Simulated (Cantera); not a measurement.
Charge: 1 mol Al, 1.2 mol N2O, 330 mol N2, 0.22 mol H2O.

Equilibrium computed with Cantera from the NASA thermochemical tables; the gas is ideal and each condensed phase is pure. Candidate condensed phases: Al, AlN, Al2O3, H2O; 35 gas species. Mutual solubility and eutectic melting of coexisting phases are not modelled. Condensed phases not in the tables: aluminium oxynitride. Gases not in the tables: Al(OH)3. Rates play no part.

Task: What condenses at these points (T in K, P in Pa): (2175, 1000); (1375, 10); (1875, 22000); (1475, 220); (1775, 220)?

Result: 
```json
[
 {"T (K)": "2175", "P in Pa": "1000", "condensed phases": "Al2O3", "Al condensed (%)": "93.9"},
 {"T (K)": "1375", "P in Pa": "10", "condensed phases": "AlN + Al2O3", "Al condensed (%)": "100.0"},
 {"T (K)": "1875", "P in Pa": "22000", "condensed phases": "AlN + Al2O3", "Al condensed (%)": "99.2"},
 {"T (K)": "1475", "P in Pa": "220", "condensed phases": "AlN + Al2O3", "Al condensed (%)": "100.0"},
 {"T (K)": "1775", "P in Pa": "220", "condensed phases": "Al2O3", "Al condensed (%)": "94.3"}
]
```
